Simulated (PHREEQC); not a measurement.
Leach liquor with hard or scaling water

Solution A (0.028 mol/kgw HCl, 0.00038 mol/kgw LiCl and 0.19 mol/kgw Na2SO4) is mixed with solution B (0.0012 mol BaCl2, 0.00031 mol NaHCO3 and 0.0035 mol NaCl per kg of water) at 13 °C; shares are by mass of water, 1 kg in all. No CO2 enters from the air. Only these solids could form: Barite, Burkeite, Halite, Mirabilite, Nahcolite, Natron, Thenardite, Trona.

The numbers come from PHREEQC with the Pitzer model, pitzer.dat.

```csv
share of solution B,pH,Barite (mol),Ba in solution (mol/kgw),Ba+2 (mol/kgw),HCO3- (mol/kgw),CO2 (mol/kgw),HSO4- (mol/kgw)
0,2.19,0,0,0,0,0,0.0166
0.05,2.20,5.99e-5,5.20e-8,5.20e-8,1.53e-9,1.55e-5,0.0157
0.1,2.22,0.000120,5.06e-8,5.06e-8,3.13e-9,3.10e-5,0.0147
0.15,2.23,0.000180,4.93e-8,4.93e-8,4.79e-9,4.65e-5,0.0138
0.2,2.25,0.000240,4.80e-8,4.80e-8,6.54e-9,6.20e-5,0.0129
0.25,2.27,0.000300,4.67e-8,4.67e-8,8.38e-9,7.75e-5,0.0119
0.3,2.29,0.000360,4.54e-8,4.54e-8,1.03e-8,9.30e-5,0.0110
0.35,2.31,0.000420,4.42e-8,4.42e-8,1.24e-8,0.000108,0.0101
0.4,2.33,0.000480,4.30e-8,4.30e-8,1.47e-8,0.000124,0.00917
0.45,2.36,0.000540,4.18e-8,4.18e-8,1.71e-8,0.000139,0.00827
0.55,2.41,0.000660,3.97e-8,3.97e-8,2.28e-8,0.000170,0.00648
0.6,2.45,0.000720,3.87e-8,3.87e-8,2.62e-8,0.000186,0.00560
0.65,2.48,0.000780,3.79e-8,3.79e-8,3.03e-8,0.000201,0.00473
0.7,2.53,0.000840,3.73e-8,3.73e-8,3.52e-8,0.000217,0.00388
0.75,2.58,0.000900,3.69e-8,3.69e-8,4.14e-8,0.000232,0.00305
0.8,2.65,0.000960,3.71e-8,3.71e-8,4.99e-8,0.000248,0.00226
0.85,2.74,0.00102,3.82e-8,3.82e-8,6.30e-8,0.000263,0.00150
0.9,2.87,0.00108,4.18e-8,4.18e-8,8.76e-8,0.000279,0.000809
0.95,3.14,0.00114,5.58e-8,5.58e-8,1.65e-7,0.000294,0.000241
1,8.31,0,0.00120,0.00120,0.000303,3.76e-6,0
```

Barite from share of solution B = 0.05 (pH 2.20), last present at share of solution B = 0.95.

Species that the database lacks are ignored. Constants without temperature data keep their 25 °C values here.
